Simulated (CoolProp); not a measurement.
A single-stage vapour-compression cycle with the fluid: evaporating at 239.15 K (dew point), condensing at 284.15 K (bubble point), superheat 10 K, subcooling 8 K, compressor efficiency 0.8, no pressure losses. The same conditions are run with several fluids, on thermodynamics alone (safety and materials aside).

Model: reference Helmholtz-energy equation of state of each fluid (isobutane: Bücker 2006; n-butane: Bücker 2006; R125: Lemmon 2005; CH2F2 (R32): Tillner-Roth 1997; R1234ze(E): Thol 2016; carbonyl sulfide: Lemmon 2006), in CoolProp.

Q: Rank isobutane, n-butane, R125, CH2F2 (R32), R1234ze(E), carbonyl sulfide by cooling COP, highest first.

A: n-butane (3.83), isobutane (3.80), R1234ze(E) (3.75), carbonyl sulfide (3.64), R125 (3.57), CH2F2 (R32) (3.54)

```json
[
 {"fluid": "isobutane", "pressure ratio": "5.90", "discharge temperature (K)": "306.0", "refrigerating effect (kJ/kg)": "317", "volumetric capacity (kJ/m³)": "349"},
 {"fluid": "n-butane", "pressure ratio": "6.66", "discharge temperature (K)": "308.0", "refrigerating effect (kJ/kg)": "345", "volumetric capacity (kJ/m³)": "226"},
 {"fluid": "R125", "pressure ratio": "4.85", "discharge temperature (K)": "303.6", "refrigerating effect (kJ/kg)": "119", "volumetric capacity (kJ/m³)": "1410"},
 {"fluid": "CH2F2 (R32)", "pressure ratio": "4.93", "discharge temperature (K)": "360.1", "refrigerating effect (kJ/kg)": "309", "volumetric capacity (kJ/m³)": "1900"},
 {"fluid": "R1234ze(E)", "pressure ratio": "6.36", "discharge temperature (K)": "306.2", "refrigerating effect (kJ/kg)": "164", "volumetric capacity (kJ/m³)": "464"},
 {"fluid": "carbonyl sulfide", "pressure ratio": "4.39", "discharge temperature (K)": "357.9", "refrigerating effect (kJ/kg)": "258", "volumetric capacity (kJ/m³)": "1580"}
]
```
